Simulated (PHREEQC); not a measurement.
PHREEQC input (ion-association model, phreeqc.dat):

```
SOLUTION 1
  temp 20
  units mol/kgw
  pH 7 charge
  F 0.436
  Si 0.011
  P 0.28
END
```

Output (species under 1e-08 mol/kgw left out):

```
Initial solution 1.

-----------------------------Solution composition------------------------------

	Elements           Molality       Moles

	F                 4.360e-01   4.360e-01
	P                 2.800e-01   2.800e-01
	Si                1.100e-02   1.100e-02

----------------------------Description of solution----------------------------

                                       pH  =   1.222      Charge balance
                                       pe  =   4.000
    Specific Conductance (µS/cm,  20°C)  = 20009
                        Density (g/cm³)  =   1.01669
                               Volume (L)  =   1.01941
                        Activity of water  =   0.988
                 Ionic strength (mol/kgw)  =   8.293e-02
                       Mass of water (kg)  =   1.000e+00
                 Total alkalinity (eq/kg)  =  -7.160e-01
                       Temperature (°C)  =  20.00
                  Electrical balance (eq)  =  -2.545e-12
 Percent error, 100*(Cat-|An|)/(Cat+|An|)  =  -0.00
                               Iterations  =  15
                                  Total H  = 1.122444e+02
                                  Total O  = 5.662622e+01

----------------------------Distribution of species----------------------------

                                               Log       Log       Log    mole V
   Species          Molality    Activity  Molality  Activity     Gamma  cm³/mol

   H+              7.193e-02   6.000e-02    -1.143    -1.222    -0.079      0.00
   H2O             5.551e+01   9.877e-01     1.744    -0.005     0.000     18.05
F             4.360e-01
   HF              3.501e-01   3.568e-01    -0.456    -0.448     0.008     12.26
   SiF6-2          1.100e-02   4.422e-03    -1.959    -2.354    -0.396     43.15
   HF2-            7.173e-03   5.692e-03    -2.144    -2.245    -0.100     22.04
   F-              5.578e-03   4.335e-03    -2.254    -2.363    -0.109     -1.16
P             2.800e-01
   H3PO4           2.428e-01   2.475e-01    -0.615    -0.606     0.008     47.12
   H2PO4-          3.718e-02   2.977e-02    -1.430    -1.526    -0.096     33.64
   HPO4-2          7.449e-08   2.994e-08    -7.128    -7.524    -0.396      7.78
Si            1.100e-02
   SiF6-2          1.100e-02   4.422e-03    -1.959    -2.354    -0.396     43.15

------------------------------Saturation indices-------------------------------

  Phase               SI** log IAP   log K(293 K,   1 atm)

  Chalcedony      -10.07    -13.68   -3.61  SiO2
  H2(g)           -10.48    -13.57   -3.09  H2
  H2O(g)           -1.64     -0.01    1.63  H2O
  O2(g)           -64.03    -66.89   -2.85  O2
  Quartz           -9.63    -13.68   -4.06  SiO2
  SiO2(a)         -10.93    -13.68   -2.75  SiO2

**For a gas, SI = log10(fugacity). Fugacity = pressure * phi / 1 atm.
  For ideal gases, phi = 1.
```

This is a speciation only: nothing precipitates in the calculation. Complexes and solids missing from the database can't appear. SiF6-2 is the database's only silicon fluoride. Rows of some solids may be left out of the saturation table. The pe isn't typed and stays at its default of 4, so the indices of metals, sulfur and redox gases mean little. The printed conductance leaves out ions that have no diffusion coefficient in the database.
